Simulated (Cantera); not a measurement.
Predominance diagram of V at 1225 K against the partial pressures of O2 and N2 (log10, bar). Cantera with NASA thermochemical tables; ideal gases at 1 bar, condensed phases pure. Candidates: V(s), VN(s), VO(s), V2O3(s), V2O4(s), V2O5(l). Only these pure phases compete in this equilibrium. VN, VO: taken at fixed stoichiometry. Not in the tables: V3O5 to V6O13, V2N.

```
log p(N2) \ log p(O2)
        columns: -19, -17.8, -16.6, -15.4, -14.2, -13.1, -11.9, -10.7, -9.5, -8.3, -7.1, -5.9, -4.8, -3.6, -2.4, -1.2, 0
      1  A B B B B B B B C C C C C C D D D
   -0.5  B B B B B B B B C C C C C C D D D
   -1.9  B B B B B B B B C C C C C C D D D
   -3.4  B B B B B B B B C C C C C C D D D
   -4.8  B B B B B B B B C C C C C C D D D
   -6.3  B B B B B B B B C C C C C C D D D
   -7.7  B B B B B B B B C C C C C C D D D
   -9.2  B B B B B B B B C C C C C C D D D
  -10.6  B B B B B B B B C C C C C C D D D
  -12.1  B B B B B B B B C C C C C C D D D
  -13.5  B B B B B B B B C C C C C C D D D
    -15  B B B B B B B B C C C C C C D D D
```

A: VN(s); B: V2O3(s); C: V2O4(s); D: V2O5(l).
